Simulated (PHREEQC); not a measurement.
Part of a PHREEQC output (ion-association model, wateq4f.dat) (species under 1e-09 mol/kgw left out):

```
Initial solution 1.

-----------------------------Solution composition------------------------------

	Elements           Molality       Moles

	Br                4.380e-05   4.380e-05
	Ca                7.070e-04   7.070e-04
	Cl                1.287e-03   1.287e-03  Charge balance
	Cu(2)             2.190e-06   2.190e-06
	Fe(3)             2.560e-05   2.560e-05
	K                 4.350e-03   4.350e-03
	Mg                1.780e-04   1.780e-04
	Mn(2)             1.870e-04   1.870e-04
	Na                3.310e-03   3.310e-03
	Ni                3.140e-05   3.140e-05
	S(6)              4.550e-03   4.550e-03
	Zn                1.560e-04   1.560e-04

----------------------------Description of solution----------------------------

                                       pH  =   3.830
                                       pe  =  12.800
                        Activity of water  =   1.000
                 Ionic strength (mol/kgw)  =   1.468e-02
                       Mass of water (kg)  =   1.000e+00
                 Total alkalinity (eq/kg)  =  -2.223e-04
                       Temperature (°C)  =  25.00
                  Electrical balance (eq)  =  -9.514e-16
 Percent error, 100*(Cat-|An|)/(Cat+|An|)  =  -0.00
                               Iterations  =   8
                                  Total H  = 1.110127e+02
                                  Total O  = 5.552445e+01

----------------------------Distribution of species----------------------------

                                               Log       Log       Log    mole V
   Species          Molality    Activity  Molality  Activity     Gamma  cm³/mol

   H+              1.642e-04   1.479e-04    -3.785    -3.830    -0.045      0.00
   H2O             5.551e+01   9.998e-01     1.744    -0.000     0.000     18.07
Br            4.380e-05
   Br-             4.380e-05   3.878e-05    -4.359    -4.411    -0.053     (0)
   NiBr+           2.048e-09   1.814e-09    -8.689    -8.741    -0.053     (0)
Ca            7.070e-04
   Ca+2            5.375e-04   3.362e-04    -3.270    -3.473    -0.204     (0)
   CaSO4           1.693e-04   1.699e-04    -3.771    -3.770     0.001     (0)
   CaHSO4+         1.663e-07   1.472e-07    -6.779    -6.832    -0.053     (0)
Cl            1.287e-03
   Cl-             1.286e-03   1.136e-03    -2.891    -2.945    -0.054     (0)
   MnCl+           4.783e-07   4.248e-07    -6.320    -6.372    -0.052     (0)
   ZnCl+           2.453e-07   2.170e-07    -6.610    -6.664    -0.053     (0)
   NiCl+           4.767e-08   4.221e-08    -7.322    -7.375    -0.053     (0)
   FeCl+2          6.543e-09   4.070e-09    -8.184    -8.390    -0.206     (0)
   CuCl+           3.602e-09   3.186e-09    -8.444    -8.497    -0.053     (0)
Cu(2)         2.190e-06
   Cu+2            1.649e-06   1.042e-06    -5.783    -5.982    -0.200     (0)
   CuSO4           5.368e-07   5.387e-07    -6.270    -6.269     0.001     (0)
   CuCl+           3.602e-09   3.186e-09    -8.444    -8.497    -0.053     (0)
Fe(3)         2.560e-05
   Fe(OH)2+        1.303e-05   1.159e-05    -4.885    -4.936    -0.051     (0)
   FeOH+2          8.323e-06   5.178e-06    -5.080    -5.286    -0.206     (0)
   FeSO4+          3.709e-06   3.294e-06    -5.431    -5.482    -0.052     (0)
   Fe+3            3.046e-07   1.186e-07    -6.516    -6.926    -0.409     (0)
   Fe(SO4)2-       2.061e-07   1.825e-07    -6.686    -6.739    -0.053     (0)
   Fe(OH)3         1.006e-08   1.009e-08    -7.998    -7.996     0.001     (0)
   FeCl+2          6.543e-09   4.070e-09    -8.184    -8.390    -0.206     (0)
   Fe2(OH)2+4      5.061e-09   7.215e-10    -8.296    -9.142    -0.846     (0)
   FeHSO4+2        2.123e-09   1.305e-09    -8.673    -8.884    -0.211     (0)
K             4.350e-03
   K+              4.274e-03   3.775e-03    -2.369    -2.423    -0.054     (0)
   KSO4-           7.550e-05   6.716e-05    -4.122    -4.173    -0.051     (0)
Mg            1.780e-04
   Mg+2            1.296e-04   8.180e-05    -3.887    -4.087    -0.200     (0)
   MgSO4           4.840e-05   4.856e-05    -4.315    -4.314     0.001     (0)
Mn(2)         1.870e-04
   Mn+2            1.453e-04   9.179e-05    -3.838    -4.037    -0.200     (0)
   MnSO4           4.120e-05   4.133e-05    -4.385    -4.384     0.001     (0)
   MnCl+           4.783e-07   4.248e-07    -6.320    -6.372    -0.052     (0)
Na            3.310e-03
   Na+             3.269e-03   2.898e-03    -2.486    -2.538    -0.052     (0)
   NaSO4-          4.136e-05   3.678e-05    -4.383    -4.434    -0.051     (0)
Ni            3.140e-05
   Ni+2            2.407e-05   1.479e-05    -4.619    -4.830    -0.211     (0)
   NiSO4           7.278e-06   7.303e-06    -5.138    -5.137     0.001     (0)
   NiCl+           4.767e-08   4.221e-08    -7.322    -7.375    -0.053     (0)
   NiBr+           2.048e-09   1.814e-09    -8.689    -8.741    -0.053     (0)
   Ni(SO4)2-2      1.616e-09   9.931e-10    -8.792    -9.003    -0.211     (0)
S(6)          4.550e-03
   SO4-2           4.076e-03   2.532e-03    -2.390    -2.596    -0.207     (0)
   CaSO4           1.693e-04   1.699e-04    -3.771    -3.770     0.001     (0)
   KSO4-           7.550e-05   6.716e-05    -4.122    -4.173    -0.051     (0)
   MgSO4           4.840e-05   4.856e-05    -4.315    -4.314     0.001     (0)
   ZnSO4           4.199e-05   4.213e-05    -4.377    -4.375     0.001     (0)
   NaSO4-          4.136e-05   3.678e-05    -4.383    -4.434    -0.051     (0)
   MnSO4           4.120e-05   4.133e-05    -4.385    -4.384     0.001     (0)
   HSO4-           4.109e-05   3.642e-05    -4.386    -4.439    -0.052     (0)
   NiSO4           7.278e-06   7.303e-06    -5.138    -5.137     0.001     (0)
   FeSO4+          3.709e-06   3.294e-06    -5.431    -5.482    -0.052     (0)
   Zn(SO4)2-2      1.411e-06   8.671e-07    -5.850    -6.062    -0.211     (0)
   CuSO4           5.368e-07   5.387e-07    -6.270    -6.269     0.001     (0)
   Fe(SO4)2-       2.061e-07   1.825e-07    -6.686    -6.739    -0.053     (0)
   CaHSO4+         1.663e-07   1.472e-07    -6.779    -6.832    -0.053     (0)
   FeHSO4+2        2.123e-09   1.305e-09    -8.673    -8.884    -0.211     (0)
   Ni(SO4)2-2      1.616e-09   9.931e-10    -8.792    -9.003    -0.211     (0)
Zn            1.560e-04
   Zn+2            1.124e-04   7.097e-05    -3.949    -4.149    -0.200     (0)
   ZnSO4           4.199e-05   4.213e-05    -4.377    -4.375     0.001     (0)
   Zn(SO4)2-2      1.411e-06   8.671e-07    -5.850    -6.062    -0.211     (0)
   ZnCl+           2.453e-07   2.170e-07    -6.610    -6.664    -0.053     (0)

------------------------------Saturation indices-------------------------------

  Phase               SI** log IAP   log K(298 K,   1 atm)

  Antlerite       -13.51     -5.22    8.29  Cu3(OH)4SO4
  Atacamite       -10.76     -3.42    7.34  Cu2(OH)3Cl
  Bianchite        -4.98     -6.75   -1.76  ZnSO4:6H2O
  Birnessite       -6.72     36.88   43.60  MnO2
  Brochantite     -18.89     -3.55   15.34  Cu4(OH)6SO4
  Brucite         -13.27      3.57   16.84  Mg(OH)2
  Bunsenite        -9.62      2.83   12.45  NiO
  Chalcanthite     -5.94     -8.58   -2.64  CuSO4:5H2O
  Cu(OH)2          -6.96      1.68    8.64  Cu(OH)2
  CuOCuSO4        -18.43     -6.90   11.53  CuO:CuSO4
  CuSO4           -11.59     -8.58    3.01  CuSO4
  Epsomite         -4.54     -6.68   -2.14  MgSO4:7H2O
  Fe(OH)2.7Cl.3     5.57      2.53   -3.04  Fe(OH)2.7Cl0.3
  Fe(OH)3(a)       -0.33      4.56    4.89  Fe(OH)3
  Goethite          5.56      4.56   -1.00  FeOOH
  Goslarite        -4.79     -6.75   -1.96  ZnSO4:7H2O
  Gypsum           -1.49     -6.07   -4.58  CaSO4:2H2O
  H2(g)           -33.26    -36.41   -3.15  H2
  H2O(g)           -1.51     -0.00    1.51  H2O
  Halite           -7.06     -5.48    1.58  NaCl
  Hausmannite     -16.90     44.13   61.03  Mn3O4
  Hematite         13.14      9.13   -4.01  Fe2O3
  Jarosite(ss)      4.13     -5.70   -9.83  (K0.77Na0.03H0.2)Fe3(SO4)2(OH)6
  Jarosite-K        3.80     -5.41   -9.21  KFe3(SO4)2(OH)6
  Jarosite-Na      -0.25     -5.53   -5.28  NaFe3(SO4)2(OH)6
  JarositeH        -1.43     -6.82   -5.39  (H3O)Fe3(SO4)2(OH)6
  Langite         -20.34     -3.55   16.79  Cu4(OH)6SO4:H2O
  Maghemite         2.74      9.13    6.39  Fe2O3
  Manganite        -5.09     20.25   25.34  MnOOH
  Melanothallite  -15.60    -11.87    3.73  CuCl2
  Mirabilite       -6.56     -7.67   -1.11  Na2SO4:10H2O
  MnCl2:4H2O      -12.64     -9.93    2.71  MnCl2:4H2O
  MnSO4            -9.30     -6.63    2.67  MnSO4
  Morenosite       -5.07     -7.43   -2.36  NiSO4:7H2O
  Ni(OH)2          -7.97      2.83   10.80  Ni(OH)2
  Ni4(OH)6SO4     -30.94      1.06   32.00  Ni4(OH)6SO4
  Nsutite          -5.68     36.88   42.56  MnO2
  O2(g)           -16.67    -19.56   -2.89  O2
  Portlandite     -18.61      4.19   22.80  Ca(OH)2
  Pyrochroite     -11.58      3.62   15.20  Mn(OH)2
  Pyrolusite       -4.50     36.88   41.38  MnO2
  Retgersite       -5.39     -7.43   -2.04  NiSO4:6H2O
  Tenorite         -5.94      1.68    7.62  CuO
  Thenardite       -7.49     -7.67   -0.18  Na2SO4
  Zincite(c)       -7.63      3.51   11.14  ZnO
  Zincosite        -9.76     -6.75    3.01  ZnSO4
  Zn(OH)2-a        -8.94      3.51   12.45  Zn(OH)2
  Zn(OH)2-b        -8.24      3.51   11.75  Zn(OH)2
  Zn(OH)2-c        -8.69      3.51   12.20  Zn(OH)2
  Zn(OH)2-e        -7.99      3.51   11.50  Zn(OH)2
  Zn(OH)2-g        -8.20      3.51   11.71  Zn(OH)2
  Zn2(OH)2SO4     -10.73     -3.23    7.50  Zn2(OH)2SO4
  Zn2(OH)3Cl      -14.95      0.25   15.20  Zn2(OH)3Cl
  Zn3O(SO4)2      -29.00     -9.98   19.02  ZnO:2ZnSO4
  Zn4(OH)6SO4     -24.61      3.79   28.40  Zn4(OH)6SO4
  Zn5(OH)8Cl2     -34.49      4.01   38.50  Zn5(OH)8Cl2
  ZnBr2:2H2O      -18.18    -12.97    5.21  ZnBr2:2H2O
  ZnCl2           -17.07    -10.04    7.03  ZnCl2
  ZnMetal         -55.51    -29.75   25.76  Zn
  ZnO(a)           -7.80      3.51   11.31  ZnO
  ZnSO4:H2O        -6.18     -6.75   -0.57  ZnSO4:H2O

**For a gas, SI = log10(fugacity). Fugacity = pressure * phi / 1 atm.
  For ideal gases, phi = 1.
```

**Question.** What share of the Zn does its main species hold, and what mean charge does dissolved Zn carry?

**Answer.** Zn+2 holds 72 % of the Zn; over all its species the charge per Zn is 1.42.

No solid was allowed to form. The solution is supersaturated, for example in Jarosite-K, Hematite (slow to form), so a real one may precipitate; this is no full list. Species that the database lacks are ignored. Rows of some solids may be left out of the saturation table.
